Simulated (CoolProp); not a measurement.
The fluid at 293.15 K and 0.104 MPa is compressed adiabatically to 0.702 MPa with isentropic efficiency 0.75. The same conditions are run with several fluids, on thermodynamics alone (safety and materials aside).

Model: reference Helmholtz-energy equation of state of each fluid (R125: Lemmon 2005; R134a: Tillner-Roth 1994; C3F8 (R218): Lemmon 2006; R1234ze(E): Thol 2016), in CoolProp.

Task: Rank R125, R134a, C3F8 (R218), R1234ze(E) by work (kJ/kg), highest first.

Result: R134a (64.0), R1234ze(E) (55.9), R125 (54.4), C3F8 (R218) (33.0)

```
fluid        final temperature (K)  final density (kg/m³)
-----------  ---------------------  ---------------------
R125                         362.9                   29.5
R134a                        370.9                   24.9
C3F8 (R218)                  339.0                   52.1
R1234ze(E)                   360.9                   29.3
```
